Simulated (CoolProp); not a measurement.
Diethyl ether at 296.04 K and 6.72 MPa is throttled through a valve to 1.2 MPa with no heat exchange. Each further row changes one setting.

The numbers come from the reference Helmholtz-energy equation of state, Thol 2014 in CoolProp.

```
case                      temperature change (K)  final density (kg/m³)
------------------------  ----------------------  ---------------------
as stated                                      …                    710
outlet pressure 0.36 MPa                       …                    708
outlet pressure 1.56 MPa                       …                    710
```

**Question.** Some entries are withheld; supply them.

**Answer.** 
- as stated, temperature change (K): +1.8
- outlet pressure 0.36 MPa, temperature change (K): +2.1
- outlet pressure 1.56 MPa, temperature change (K): +1.7
